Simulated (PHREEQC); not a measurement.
Make-up at 10 °C: 0.016 mol/kgw CuSO4, 0.00034 mol/kgw ZnCl2, 0.14 mol/kgw H2SO4 and 0.0081 mol/kgw NaCl. Closed to the air; pH follows from the charge balance.

The numbers come from PHREEQC with the ion-association model, wateq4f.dat.

Task: Give the saturation index SI = log(IAP/K) of Chalcanthite (CuSO4:5H2O), Mirabilite (Na2SO4:10H2O), Goslarite (ZnSO4:7H2O), before anything precipitates. Which could form?

Result: Chalcanthite -1.82; Mirabilite -4.69; Goslarite -4.17. All of them are undersaturated. (pH 0.89.)

Away from 25 °C the constants follow the database's enthalpies or fits; those with neither stay at their 25 °C values.

A positive SI says that a solid can form, not how fast.
